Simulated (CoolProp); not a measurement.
The fluid at 500.82 K and 11.4 MPa flows at 3.4 m/s in a round tube of 4.6 mm bore and 15 µm roughness, fully developed (64/Re and Nu = 3.66 if laminar; Colebrook and Gnielinski if turbulent). The same conditions are run with several fluids, on thermodynamics alone (safety and materials aside).

The numbers come from the reference Helmholtz-energy equation of state of each fluid (ethylbenzene: Zhou 2012; benzene: Thol 2012; water: Wagner 2002; n-dodecane: Lemmon 2004; n-hexane: Thol 2019) in CoolProp.

Rank ethylbenzene, benzene, water, n-dodecane, n-hexane by Reynolds number, highest first.

water (109000), n-hexane (92000), benzene (89000), ethylbenzene (73400), n-dodecane (42500)

```tsv
fluid	Darcy friction factor	pressure drop (Pa/m)	heat-transfer coefficient (W/(m² K))	mass flow (kg/h)
ethylbenzene	0.0284	24700	9510	141
benzene	0.0282	23200	10200	133
water	0.0279	29400	49100	171
n-dodecane	0.0295	22700	7550	124
n-hexane	0.0281	16600	9920	95.8
```

Transport values come from each fluid's own correlations; those of ethylbenzene are estimates that may be off by 10 % or more.
